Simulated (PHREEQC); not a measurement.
Solution A (0.077 mol/kgw H3AsO3, 0.011 mol/kgw H3PO4 and 0.00063 mol/kgw CaCl2) is mixed with solution B (0.00063 mol H3AsO4, 0.00011 mol HCl and 0.00035 mol NaCl per kg of water) at 55 °C; shares are by mass of water, 1 kg in all. The system is closed to oxygen. The system is closed to CO2. The run lets Portlandite, Hydroxyapatite, Ca3(AsO4)2:4w, Arsenolite, Halite precipitate or redissolve, and no other solid.

Model: ion-association model, wateq4f.dat, run in PHREEQC.

| share of solution B | pH | Ca+2 (mol/kgw) | H2PO4- (mol/kgw) |
|---|---|---|---|
| 0 | 2.30 | 0.000539 | 0.00563 |
| 0.1 | 2.32 | 0.000490 | 0.00522 |
| 0.2 | 2.35 | 0.000440 | 0.00479 |
| 0.3 | 2.39 | [?] | [?] |
| 0.4 | 2.43 | 0.000337 | 0.00387 |
| 0.5 | 2.48 | 0.000284 | 0.00336 |
| 0.6 | [?] | 0.000231 | 0.00283 |
| 0.7 | 2.61 | 0.000176 | 0.00225 |
| 0.8 | 2.72 | 0.000119 | 0.00160 |
| 0.9 | 2.88 | 6.11e-5 | [?] |
| 1 | 3.20 | 0 | 0 |

Question: What belongs in the gaps?

Answer: 
- 0.3, Ca+2 (mol/kgw): 0.000389
- 0.3, H2PO4- (mol/kgw): 0.00434
- 0.6, pH: 2.54
- 0.9, H2PO4- (mol/kgw): 0.000873

H3PO4, which wateq4f.dat lacks, is added to it with the constant of phreeqc.dat. Constants without temperature data keep their 25 °C values here. The database has no arsenate complexes of Ca.
